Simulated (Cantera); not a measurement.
An adiabatic, constant-volume homogeneous reactor starts with C2H4 : O2 : N2 = 1 : 1.5 : 5.64 (molar parts), at 975 K and 10.0 bar. Integrator tolerance rtol = 1e-08.

Computed with Cantera and GRI-Mech 3.0 (53 species, 325 reactions). GRI-Mech 3.0 was tuned for natural gas; its chemistry of ethylene as a main component is partial and can be far from experiment. Below about 1000 K GRI-Mech 3.0 lacks low-temperature oxidation paths.

Question: What does this change do: pressure from 10.0 bar to 0.550 bar?

Answer: 
```csv
quantity,before,after
time of steepest temperature rise,0.112 s,0.708 s
temperature at 7.00 s,2830 K,2729 K
equilibrium temperature,2830 K,2729 K
x(C2H4) at 7.00 s,<1e-12 (gas-phase equilibrium <1e-12),<1e-12 (gas-phase equilibrium <1e-12)
x(O2) at 7.00 s,8.48e-6 (gas-phase equilibrium 8.48e-6),7.07e-5 (gas-phase equilibrium 7.07e-5)
x(H2O) at 7.00 s,0.0834 (gas-phase equilibrium 0.0834),0.0799 (gas-phase equilibrium 0.0799)
x(OH) at 7.00 s,0.00108 (gas-phase equilibrium 0.00108),0.00290 (gas-phase equilibrium 0.00290)
x(HCO) at 7.00 s,3.23e-6 (gas-phase equilibrium 3.23e-6),5.72e-7 (gas-phase equilibrium 5.72e-7)
```

Question: What does this change do: initial temperature 975 to 1498 K?

Answer: 
| quantity | before | after |
|---|---|---|
| time of steepest temperature rise | 0.112 s | 5.07 µs |
| temperature at 7.00 s | 2830 K | 3179 K |
| equilibrium temperature | 2830 K | 3179 K |
| x(C2H4) at 7.00 s | <1e-12 (gas-phase equilibrium <1e-12) | <1e-12 (gas-phase equilibrium <1e-12) |
| x(O2) at 7.00 s | 8.48e-6 (gas-phase equilibrium 8.48e-6) | 0.000119 (gas-phase equilibrium 0.000119) |
| x(H2O) at 7.00 s | 0.0834 (gas-phase equilibrium 0.0834) | 0.0791 (gas-phase equilibrium 0.0791) |
| x(OH) at 7.00 s | 0.00108 (gas-phase equilibrium 0.00108) | 0.00467 (gas-phase equilibrium 0.00467) |
| x(HCO) at 7.00 s | 3.23e-6 (gas-phase equilibrium 3.23e-6) | 5.50e-6 (gas-phase equilibrium 5.50e-6) |
Above 3000 K some thermodynamic fits are extrapolated.

Question: What does this change do: initial temperature 975 to 1200 K?

Answer: 
```json
[
 {"quantity": "time of steepest temperature rise", "before": "0.112 s", "after": "0.935 ms"},
 {"quantity": "temperature at 7.00 s", "before": "2830 K", "after": "2989 K"},
 {"quantity": "equilibrium temperature", "before": "2830 K", "after": "2989 K"},
 {"quantity": "x(C2H4) at 7.00 s", "before": "<1e-12 (gas-phase equilibrium <1e-12)", "after": "<1e-12 (gas-phase equilibrium <1e-12)"},
 {"quantity": "x(O2) at 7.00 s", "before": "8.48e-6 (gas-phase equilibrium 8.48e-6)", "after": "3.10e-5 (gas-phase equilibrium 3.10e-5)"},
 {"quantity": "x(H2O) at 7.00 s", "before": "0.0834 (gas-phase equilibrium 0.0834)", "after": "0.0823 (gas-phase equilibrium 0.0823)"},
 {"quantity": "x(OH) at 7.00 s", "before": "0.00108 (gas-phase equilibrium 0.00108)", "after": "0.00222 (gas-phase equilibrium 0.00222)"},
 {"quantity": "x(HCO) at 7.00 s", "before": "3.23e-6 (gas-phase equilibrium 3.23e-6)", "after": "4.18e-6 (gas-phase equilibrium 4.18e-6)"}
]
```
